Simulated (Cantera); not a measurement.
What does this Cantera script print?

```python
import numpy as np
import cantera as ct

gas_names = """
    O2 H2O
""".split()
cond_names = """
    Cu(L) Cu2O(L)
""".split()


# ... load() reads the species with a 1 bar reference pressure and builds the phases ...
species = {s.name: s for s in load("nasa_gas.yaml", gas_names) + load("nasa_condensed.yaml", cond_names)}
T = 1675
g = {n: (s.thermo.h(T) - T * s.thermo.s(T)) / (ct.gas_constant * T * np.log(10)) for n, s in species.items()}
valid = cond_names  # the entries whose range holds T


def stable(la, lb):
    # potentials (over RT ln 10) of the two non-metals from log10 p(O2) and log10 p(H2O) in bar
    mu = {}
    mu["O"] = (g["O2"] + la) / 2
    mu["H"] = (g["H2O"] + lb - 1 * mu["O"]) / 2
    cost = {}
    for n in valid:
        c = species[n].composition
        cost[n] = (g[n] - sum(c.get(e, 0) * m for e, m in mu.items())) / c["Cu"]
    return min(cost, key=cost.get)


results = []
for lb in [0, -0.9, -1.8, -2.8, -3.7, -4.6, -5.5, -6.5, -7.4, -8.3, -9.2, -10.2, -11.1, -12]:
    row = [stable(la, lb) for la in [-26, -24.6, -23.2, -21.7, -20.3, -18.9, -17.5, -16.1, -14.6, -13.2, -11.8, -10.4, -8.9, -7.5, -6.1, -4.7, -3.3, -1.8, -0.4, 1]]
    results.append(row)
    print(f"{lb:6.1f}  " + " ".join(f"{valid.index(n):x}" for n in row))
print("key: " + ", ".join(f"{i:x} {n}" for i, n in enumerate(valid)))
```

It prints:

```
   0.0  0 0 0 0 0 0 0 0 0 0 0 0 0 0 0 0 0 1 1 1
  -0.9  0 0 0 0 0 0 0 0 0 0 0 0 0 0 0 0 0 1 1 1
  -1.8  0 0 0 0 0 0 0 0 0 0 0 0 0 0 0 0 0 1 1 1
  -2.8  0 0 0 0 0 0 0 0 0 0 0 0 0 0 0 0 0 1 1 1
  -3.7  0 0 0 0 0 0 0 0 0 0 0 0 0 0 0 0 0 1 1 1
  -4.6  0 0 0 0 0 0 0 0 0 0 0 0 0 0 0 0 0 1 1 1
  -5.5  0 0 0 0 0 0 0 0 0 0 0 0 0 0 0 0 0 1 1 1
  -6.5  0 0 0 0 0 0 0 0 0 0 0 0 0 0 0 0 0 1 1 1
  -7.4  0 0 0 0 0 0 0 0 0 0 0 0 0 0 0 0 0 1 1 1
  -8.3  0 0 0 0 0 0 0 0 0 0 0 0 0 0 0 0 0 1 1 1
  -9.2  0 0 0 0 0 0 0 0 0 0 0 0 0 0 0 0 0 1 1 1
 -10.2  0 0 0 0 0 0 0 0 0 0 0 0 0 0 0 0 0 1 1 1
 -11.1  0 0 0 0 0 0 0 0 0 0 0 0 0 0 0 0 0 1 1 1
 -12.0  0 0 0 0 0 0 0 0 0 0 0 0 0 0 0 0 0 1 1 1
key: 0 Cu(L), 1 Cu2O(L)
```

Cantera with NASA thermochemical tables; ideal gases at 1 bar, condensed phases pure. Part of the grid cannot be reached: there another gas would pass 10 bar, or a non-metal would condense.
